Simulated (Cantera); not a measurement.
A Cantera script and what it prints.

```python
import numpy as np
import cantera as ct

gas_names = """
    C CCL CCL2 CCL3 CCL4 CH CHCL CHCL3 CH2 CH2CL2 CH3 CH3CL CH4 C2 C2CL2 C2CL4 C2CL6 C2H C2HCL
    C2H2,acetylene C2H2,vinylidene C2H3,vinyl C2H4 C2H5 C2H6 C3 C3H3,propargyl C3H4,allene C3H4,propyne
    C3H4,cyclo- C3H5,allyl C3H6,propylene C3H6,cyclo- C3H7,n-propyl C3H7,i-propyl C3H8 C4 C4H2
    C4H4,1,3-cyclo- C4H6,butadiene C4H6,2-butyne C4H6,cyclo- C4H8,1-butene C4H8,cis2-buten
    C4H8,tr2-butene C4H8,isobutene C4H8,cyclo- C4H9,n-butyl C4H9,i-butyl C4H9,s-butyl C4H9,t-butyl
    C4H10,isobutane C4H10,n-butane C5 C5H6,1,3cyclo- C5H8,cyclo- C5H10,1-pentene C5H10,cyclo-
    C5H11,pentyl C5H11,t-pentyl C5H12,n-pentane C5H12,i-pentane CH3C(CH3)2CH3 C6H2 C6H5,phenyl C6H6
    C6H10,cyclo- C6H12,1-hexene C6H12,cyclo- C6H13,n-hexyl C7H7,benzyl C7H8 C7H14,1-heptene
    C7H15,n-heptyl C7H16,n-heptane C8H8,styrene C8H10,ethylbenz C8H16,1-octene C8H17,n-octyl
    C8H18,isooctane C8H18,n-octane C9H19,n-nonyl C10H8,naphthale C10H21,n-decyl C12H9,o-bipheny
    C12H10,bipheny CL CL2 H HCL H2 Si SiC SiC2 SiC4H12 SiCL SiCL2 SiCL3 SiCL4 SiH SiHCL3 SiH2 SiH2CL2
    SiH3 SiH3CL SiH4 Si2 Si2C Si3
""".split()
cond_names = """
    C(gr) C6H6(L) C7H8(L) C8H18(L),n-octa Si(cr) Si(L) SiC(b)
""".split()


def load(file, names, dense=False):
    # The tables refer to 1 bar. Condensed volumes are neglected.
    table = {s.name: s for s in ct.Species.list_from_file(file)}
    out = []
    for n in names:
        d = dict(table[n].input_data)
        d["thermo"] = dict(d["thermo"], **{"reference-pressure": 1e5})
        if dense:
            d["equation-of-state"] = {"model": "constant-volume", "density": "1e6 g/cm^3"}
        out.append(ct.Species.from_dict(d))
    return out


gas = ct.Solution(thermo="ideal-gas", species=load("nasa_gas.yaml", gas_names))
cond = {s.name: ct.Solution(thermo="fixed-stoichiometry", species=[s], name=s.name)
        for s in load("nasa_condensed.yaml", cond_names, dense=True)}
atoms = {
    'CH3SiCl3': {'C': 1, 'H': 3, 'Si': 1, 'CL': 3},
    'CH4': {'C': 1, 'H': 4},
    'H2': {'H': 2},
    'C3H8': {'C': 3, 'H': 8},
}
top_T = {'C(gr)': 4500, 'SiC(b)': 3050}  # K; cautious upper limits of use, not melting points


def equilibrate(T, P, feed):
    n = {}
    for name, mol in feed.items():
        for a, k in atoms[name].items():
            n[a] = n.get(a, 0.0) + k * mol
    gas.TPX = T, P, n
    mass = sum(n.values()) * gas.mean_molecular_weight
    gas.equilibrate("TP")
    valid = [c for c in cond.values() if c.min_temp <= T <= top_T.get(c.name, c.max_temp)]
    mix = ct.Mixture([(gas, mass / gas.mean_molecular_weight)] + [(c, 0.0) for c in valid])
    mix.T, mix.P = T, P
    mix.equilibrate("TP", solver="vcs", rtol=1e-11, max_steps=5000)
    return mix


results = []
feed = {'CH3SiCl3': 1, 'CH4': 0.27, 'H2': 660, 'C3H8': 0.55}  # mol
P = 95000  # Pa
for T in [1450, 1500, 1550, 1600, 1650, 1700, 1750, 1800, 1850, 1900, 1950, 2000, 2050, 2100]:
    mix = equilibrate(T, P, feed)
    results.append((T, P, feed, dict(zip(mix.species_names, mix.species_moles))))

top = {s: max(r[3][s] / sum(r[3][g] for g in gas_names) for r in results) for s in gas_names}
cols = sorted((s for s in top if top[s] > 0.001), key=lambda s: -top[s])[:5]
seen = [c for c in cond_names if any(r[3].get(c, 0) > 1e-12 for r in results)]
print("log10 of partial pressures in bar; condensed amounts in mol")
print(f"{'T/K':>10s}" + "".join(f"{s[:9]:>10s}" for s in cols + seen))
for T, P, feed, n in results:
    ng = sum(n[g] for g in gas_names)
    print(f"{T:10.4g}" + "".join(f"{np.log10(max(n[s] / ng * P / 1e5, 1e-99)):10.3f}" for s in cols)
          + "".join(f"{n.get(c, 0):10.4g}" for c in seen))
```

Result:

```
log10 of partial pressures in bar; condensed amounts in mol
       T/K        H2       HCL         H       CH4 C2H2,acet     C(gr)    SiC(b)
      1450    -0.026    -2.367    -5.037    -2.563    -5.399         0    0.9997
      1500    -0.025    -2.368    -4.767    -2.641    -5.070    0.3057    0.9996
      1550    -0.025    -2.368    -4.514    -2.742    -4.820    0.6281    0.9996
      1600    -0.025    -2.368    -4.277    -2.837    -4.586    0.8609    0.9994
      1650    -0.025    -2.368    -4.054    -2.926    -4.366     1.025    0.9993
      1700    -0.025    -2.368    -3.844    -3.010    -4.159     1.133    0.9991
      1750    -0.025    -2.368    -3.646    -3.089    -3.964     1.191    0.9988
      1800    -0.025    -2.369    -3.458    -3.163    -3.781       1.2    0.9983
      1850    -0.025    -2.369    -3.281    -3.234    -3.607     1.157    0.9976
      1900    -0.025    -2.369    -3.113    -3.300    -3.443     1.055    0.9965
      1950    -0.025    -2.369    -2.953    -3.363    -3.288     0.885    0.9945
      2000    -0.025    -2.370    -2.802    -3.423    -3.140     0.632    0.9911
      2050    -0.026    -2.370    -2.657    -3.480    -3.000    0.2795    0.9854
      2100    -0.026    -2.371    -2.520    -3.556    -2.910         0    0.9742
```

Cantera equilibrium calculation (NASA polynomials, part measured and part estimated; ideal gas, pure solids and liquids). The feed counts by its element totals alone. Gases not in the tables: Si2H6 and higher silanes.
